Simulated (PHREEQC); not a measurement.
PHREEQC input (ion-association model, phreeqc.dat):

```
SOLUTION 1
  temp 25
  units mol/kgw
  pH 7 charge
  C(4) 0.01
  K 0.029
  B 0.0052
  Na 0.0026
  Cl 0.019
END
```

Output:

```
Initial solution 1.

-----------------------------Solution composition------------------------------

	Elements           Molality       Moles

	B                 5.200e-03   5.200e-03
	C(4)              1.000e-02   1.000e-02
	Cl                1.900e-02   1.900e-02
	K                 2.900e-02   2.900e-02
	Na                2.600e-03   2.600e-03

----------------------------Description of solution----------------------------

                                       pH  =   8.948      Charge balance
                                       pe  =   4.000
    Specific Conductance (µS/cm,  25°C)  = 3746
                        Density (g/cm³)  =   0.99887
                               Volume (L)  =   1.00393
                        Activity of water  =   0.999
                 Ionic strength (mol/kgw)  =   3.220e-02
                       Mass of water (kg)  =   1.000e+00
                 Total alkalinity (eq/kg)  =   1.260e-02
                       Total CO2 (mol/kg)  =   1.000e-02
                       Temperature (°C)  =  25.00
                  Electrical balance (eq)  =  -4.056e-16
 Percent error, 100*(Cat-|An|)/(Cat+|An|)  =  -0.00
                               Iterations  =   8
                                  Total H  = 1.110354e+02
                                  Total O  = 5.555181e+01

----------------------------Distribution of species----------------------------

                                               Log       Log       Log    mole V
   Species          Molality    Activity  Molality  Activity     Gamma  cm³/mol

   OH-             1.068e-05   8.971e-06    -4.971    -5.047    -0.076     -3.93
   H+              1.293e-09   1.127e-09    -8.888    -8.948    -0.060      0.00
   H2O             5.551e+01   9.989e-01     1.744    -0.000     0.000     18.07
B             5.200e-03
   H3BO3           3.234e-03   3.258e-03    -2.490    -2.487     0.003     39.23
   H2BO3-          1.966e-03   1.663e-03    -2.706    -2.779    -0.073     (0)
C(4)          1.000e-02
   HCO3-           9.327e-03   7.949e-03    -2.030    -2.100    -0.069     24.89
   CO3-2           6.270e-04   3.308e-04    -3.203    -3.480    -0.278     -4.70
   CO2             2.002e-05   2.016e-05    -4.699    -4.695     0.003     34.43
   NaCO3-          1.591e-05   1.346e-05    -4.798    -4.871    -0.073     -0.74
   NaHCO3          9.697e-06   9.769e-06    -5.013    -5.010     0.003      1.80
   (CO2)2          7.408e-12   7.463e-12   -11.130   -11.127     0.003     68.87
Cl            1.900e-02
   Cl-             1.900e-02   1.599e-02    -1.721    -1.796    -0.075     18.21
H(0)          1.785e-29
   H2              8.925e-30   8.991e-30   -29.049   -29.046     0.003     28.61
K             2.900e-02
   K+              2.900e-02   2.438e-02    -1.538    -1.613    -0.075      9.13
Na            2.600e-03
   Na+             2.574e-03   2.185e-03    -2.589    -2.660    -0.071     -1.27
   NaCO3-          1.591e-05   1.346e-05    -4.798    -4.871    -0.073     -0.74
   NaHCO3          9.697e-06   9.769e-06    -5.013    -5.010     0.003      1.80
   NaOH            1.946e-18   1.961e-18   -17.711   -17.708     0.003     (0)
O(0)          1.021e-34
   O2              5.107e-35   5.145e-35   -34.292   -34.289     0.003     30.40

------------------------------Saturation indices-------------------------------

  Phase               SI** log IAP   log K(298 K,   1 atm)

  CO2(g)           -3.23     -4.70   -1.47  CO2
  H2(g)           -25.95    -29.05   -3.10  H2
  H2O(g)           -1.50     -0.00    1.50  H2O
  Halite           -6.03     -4.46    1.57  NaCl
  O2(g)           -31.40    -34.29   -2.89  O2
  Sylvite          -4.31     -3.41    0.90  KCl

**For a gas, SI = log10(fugacity). Fugacity = pressure * phi / 1 atm.
  For ideal gases, phi = 1.
```

This is a speciation only: nothing precipitates in the calculation. Complexes and solids missing from the database can't appear. Rows of some solids may be left out of the saturation table. The pe isn't typed and stays at its default of 4, so the indices of metals, sulfur and redox gases mean little. The printed conductance leaves out ions that have no diffusion coefficient in the database.
